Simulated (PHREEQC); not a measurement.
## Ultrapure water in contact with air or piping

A made-up water analysis in mg/L, 25 °C, pH 5.89, pe 9:

```tsv
constituent	mg/L
Na	0.00431
K	0.00388
Ca	0.0173
Mg	0.00148
Cl	0.00642
S(6) as SO4	0.0274
Alkalinity as HCO3	0.0331
N(5) as NO3	4.54e-05
Cd	0.00141
B	8.39e-06
Si as SiO2	5.45e-05
Sr	0.000101
```

Cl is adjusted to close the charge balance.
Valence states are taken as typed.

Computed with PHREEQC (ion-association model, wateq4f.dat).

Task: Give the saturation index SI = log(IAP/K) of Quartz (SiO2), Chalcedony (SiO2), Otavite (CdCO3), before anything precipitates. Which could form?

Result: Quartz -5.06; Chalcedony -5.49; Otavite -5.98. All of them are undersaturated.

A positive SI says that a solid can form, not how fast.
